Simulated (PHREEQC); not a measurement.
PHREEQC input (ion-association model, wateq4f.dat):

```
SOLUTION 1
  temp 3.7
  units mol/kgw
  pH 7 charge
  N(5) 0.02228
  Pb 0.011
  Na 0.000344
  S(6) 3.2e-05
END
```

Output:

```
Initial solution 1.

-----------------------------Solution composition------------------------------

	Elements           Molality       Moles

	N(5)              2.228e-02   2.228e-02
	Na                3.440e-04   3.440e-04
	Pb                1.100e-02   1.100e-02
	S(6)              3.200e-05   3.200e-05

----------------------------Description of solution----------------------------

                                       pH  =   4.926      Charge balance
                                       pe  =   4.000
                        Activity of water  =   0.999
                 Ionic strength (mol/kgw)  =   3.025e-02
                       Mass of water (kg)  =   1.000e+00
                 Total alkalinity (eq/kg)  =   9.249e-14
                       Temperature (°C)  =   3.70
                  Electrical balance (eq)  =   2.815e-12
 Percent error, 100*(Cat-|An|)/(Cat+|An|)  =   0.00
                               Iterations  =   7
                                  Total H  = 1.110125e+02
                                  Total O  = 5.557320e+01

----------------------------Distribution of species----------------------------

                                               Log       Log       Log    mole V
   Species          Molality    Activity  Molality  Activity     Gamma  cm³/mol

   H+              1.350e-05   1.185e-05    -4.870    -4.926    -0.057      0.00
   OH-             1.630e-10   1.382e-10    -9.788    -9.860    -0.072     (0)
   H2O             5.551e+01   9.995e-01     1.744    -0.000     0.000     18.02
H(0)          2.480e-21
   H2              1.240e-21   1.249e-21   -20.907   -20.904     0.003     (0)
N(5)          2.228e-02
   NO3-            2.076e-02   1.753e-02    -1.683    -1.756    -0.073     (0)
   PbNO3+          1.524e-03   1.301e-03    -2.817    -2.886    -0.069     (0)
Na            3.440e-04
   Na+             3.440e-04   2.943e-04    -3.463    -3.531    -0.068     (0)
   NaSO4-          1.019e-08   8.756e-09    -7.992    -8.058    -0.066     (0)
O(0)          0.000e+00
   O2              0.000e+00   0.000e+00   -57.979   -57.976     0.003     (0)
Pb            1.100e-02
   Pb+2            9.440e-03   5.018e-03    -2.025    -2.299    -0.274     (0)
   PbNO3+          1.524e-03   1.301e-03    -2.817    -2.886    -0.069     (0)
   PbSO4           1.924e-05   1.937e-05    -4.716    -4.713     0.003     (0)
   PbOH+           9.667e-06   8.254e-06    -5.015    -5.083    -0.069     (0)
   Pb2OH+3         3.843e-06   9.272e-07    -5.415    -6.033    -0.617     (0)
   Pb(SO4)2-2      1.313e-09   6.978e-10    -8.882    -9.156    -0.274     (0)
   Pb(OH)2         2.690e-10   2.709e-10    -9.570    -9.567     0.003     (0)
   Pb3(OH)4+2      5.083e-13   2.702e-13   -12.294   -12.568    -0.274     (0)
   Pb(OH)3-        3.073e-16   2.624e-16   -15.512   -15.581    -0.069     (0)
   Pb(OH)4-2       9.540e-23   5.071e-23   -22.020   -22.295    -0.274     (0)
S(6)          3.200e-05
   PbSO4           1.924e-05   1.937e-05    -4.716    -4.713     0.003     (0)
   SO4-2           1.275e-05   6.865e-06    -4.895    -5.163    -0.269     (0)
   NaSO4-          1.019e-08   8.756e-09    -7.992    -8.058    -0.066     (0)
   HSO4-           6.080e-09   5.195e-09    -8.216    -8.284    -0.068     (0)
   Pb(SO4)2-2      1.313e-09   6.978e-10    -8.882    -9.156    -0.274     (0)

------------------------------Saturation indices-------------------------------

  Phase               SI** log IAP   log K(276 K,   1 atm)

  Anglesite         0.45     -7.46   -7.91  PbSO4
  H2(g)           -17.85    -20.90   -3.05  H2
  H2O(g)           -2.10     -0.00    2.10  H2O
  Larnakite         0.01      0.09    0.08  PbO:PbSO4
  Litharge         -6.09      7.55   13.64  PbO
  Massicot         -6.30      7.55   13.86  PbO
  Minium          -38.97     40.51   79.49  Pb3O4
  Mirabilite      -10.04    -12.23   -2.18  Na2SO4:10H2O
  O2(g)           -55.28    -57.98   -2.70  O2
  Pb(OH)2          -1.39      7.55    8.94  Pb(OH)2
  Pb2O(OH)2       -11.09     15.11   26.20  PbO:Pb(OH)2
  Pb2O3           -28.08     32.96   61.04  Pb2O3
  Pb3O2SO4         -3.93      7.64   11.57  PbSO4:2PbO
  Pb4(OH)6SO4      -5.90     15.20   21.10  Pb4(OH)6SO4
  Pb4O3SO4         -8.88     15.20   24.08  PbSO4:3PbO
  PbMetal         -14.55    -10.30    4.25  Pb
  PbO:0.3H2O       -5.43      7.55   12.98  PbO:0.33H2O
  Plattnerite     -27.88     25.41   53.29  PbO2
  Thenardite      -12.08    -12.23   -0.15  Na2SO4

**For a gas, SI = log10(fugacity). Fugacity = pressure * phi / 1 atm.
  For ideal gases, phi = 1.
```

This is a speciation only: nothing precipitates in the calculation. Examples of supersaturated solids here: Anglesite. Others may be too. Away from 25 °C the constants follow the database's enthalpies or fits; those with neither stay at their 25 °C values. Rows of some solids may be left out of the saturation table. The pe isn't typed and stays at its default of 4, so the indices of metals, sulfur and redox gases mean little. Solids whose constants lack an enthalpy keep their 25 °C log K in the table.
